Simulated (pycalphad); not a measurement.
Source of the numbers: pycalphad with the COST 507 light-alloy database (1999); pressure 1 atm. These are 1990s assessments: newer ones move some temperatures and phases. Diffusion is slow at the low end, where real alloys seldom reach equilibrium.

## Ti-4.6Si (at.%): equilibrium cooling sequence

| T (°C) | phases above | phases below |
|---|---|---|
| 1587.1 | LIQUID | BCC_A2 + LIQUID |
| 1347.6 | BCC_A2 + LIQUID | BCC_A2 |
| 1298.1 | BCC_A2 | BCC_A2 + SI3TI5 |
| 1170.1 | BCC_A2 + SI3TI5 | BCC_A2 + SITI3 |
| 866.2 | BCC_A2 + SITI3 | HCP_A3 + SITI3 |

Changes were sought between steps of 75 K, so a narrower field can be missed.

Database names, with the compositions (at.%) that they take in these runs: SI3TI5: Ti 64 Si 36; SITI3: Ti 75 Si 25. BCC_A2 is bcc; HCP_A3 is hcp.
